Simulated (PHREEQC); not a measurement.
Solution (89 °C): 0.0022 mol/kgw KOH, 0.00019 mol/kgw H4SiO4 and 0.21 mol/kgw K2CO3. Closed to the air; pH follows from the charge balance.

All values are PHREEQC results (ion-association model, wateq4f.dat), not measurements.

Question: Give the saturation index SI = log(IAP/K) of Chalcedony (SiO2), SiO2(a) (SiO2), Quartz (SiO2), before anything precipitates. Which could form?

Answer: Chalcedony -2.44; SiO2(a) -3.11; Quartz -2.18. All of them are undersaturated. (pH 10.55.)

Away from 25 °C the constants follow the database's enthalpies or fits; those with neither stay at their 25 °C values.

A positive SI says that a solid can form, not how fast.
